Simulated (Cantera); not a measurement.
Input (Python, Cantera) and output of one run.

```python
import numpy as np
import cantera as ct

gas_names = """
    N2O NO2 O3 VO2 O O2
""".split()
cond_names = """
    V2O3(s) V2O3(L) VN(s) VO(s) VO(L) V2O5(s) V2O5(L) V2O4(I) V2O4(II) V2O4(L)
""".split()


# ... load() reads the species with a 1 bar reference pressure and builds the phases ...
species = {s.name: s for s in load("nasa_gas.yaml", gas_names) + load("nasa_condensed.yaml", cond_names)}
# Each term lists the table entries of one substance; the one whose range holds T is used.
reactions = {
    '7 N2O(g) + 3 V2O3 = 8 NO2(g) + 6 VN':
        [(-7, ['N2O']), (-3, ['V2O3(s)', 'V2O3(L)']), (8, ['NO2']), (6, ['VN(s)'])],
    '3 V2O3 = 6 VO + O3(g)':
        [(-3, ['V2O3(s)', 'V2O3(L)']), (6, ['VO(s)', 'VO(L)']), (1, ['O3'])],
    '2 VO2(g) + O(g) = V2O5':
        [(-2, ['VO2']), (-1, ['O']), (1, ['V2O5(s)', 'V2O5(L)'])],
    '4 VN + 5 O2(g) = 2 V2O4 + 2 N2O(g)':
        [(-4, ['VN(s)']), (-5, ['O2']), (2, ['V2O4(I)', 'V2O4(II)', 'V2O4(L)']), (2, ['N2O'])],
}


def pick(names, T):
    return next(species[n] for n in names if species[n].thermo.min_temp <= T <= species[n].thermo.max_temp)


results = []
for label, terms in reactions.items():
    print(label)
    print("     T/K   dH/kJ  dS/(J/K)   dG/kJ   log10 K")
    for T in [1348, 1398, 1448, 1498, 1548]:
        used = [(nu, pick(names, T)) for nu, names in terms]
        dH = sum(nu * s.thermo.h(T) for nu, s in used) / 1e6
        dS = sum(nu * s.thermo.s(T) for nu, s in used) / 1e3
        dG = dH - T * dS / 1e3
        logK = -dG * 1e6 / (ct.gas_constant * T * np.log(10))
        results.append((label, T, dH, dS, dG, logK, [s.name for _, s in used]))
        print(f"{T:8g} {dH:8.1f} {dS:8.1f} {dG:8.1f} {logK:8.2f}")
```

Result:

```
7 N2O(g) + 3 V2O3 = 8 NO2(g) + 6 VN
     T/K   dH/kJ  dS/(J/K)   dG/kJ   log10 K
    1348   1993.4    218.6   1698.7   -65.82
    1398   1990.2    216.3   1687.8   -63.06
    1448   1986.9    214.0   1677.0   -60.50
    1498   1983.6    211.7   1666.4   -58.11
    1548   1980.2    209.5   1655.9   -55.87
3 V2O3 = 6 VO + O3(g)
     T/K   dH/kJ  dS/(J/K)   dG/kJ   log10 K
    1348   1205.7    172.2    973.6   -37.72
    1398   1206.1    172.5    964.9   -36.05
    1448   1206.5    172.8    956.3   -34.50
    1498   1207.0    173.1    947.7   -33.04
    1548   1207.5    173.5    939.0   -31.68
2 VO2(g) + O(g) = V2O5
     T/K   dH/kJ  dS/(J/K)   dG/kJ   log10 K
    1348  -1219.9   -427.0   -644.3    24.97
    1398  -1217.1   -425.0   -623.0    23.28
    1448  -1214.3   -423.0   -601.8    21.71
    1498  -1211.5   -421.1   -580.7    20.25
    1548  -1208.7   -419.2   -559.7    18.89
4 VN + 5 O2(g) = 2 V2O4 + 2 N2O(g)
     T/K   dH/kJ  dS/(J/K)   dG/kJ   log10 K
    1348  -1763.1   -419.1  -1198.1    46.43
    1398  -1760.9   -417.6  -1177.2    43.98
    1448  -1758.8   -416.1  -1156.3    41.71
    1498  -1756.7   -414.7  -1135.6    39.60
    1548  -1754.6   -413.3  -1114.9    37.62
```

Source: NASA polynomial tables (part measured, part estimated), evaluated in Cantera. VN, VO: taken at fixed stoichiometry. Condensed species are held in their standard states even where they would react or evaporate.
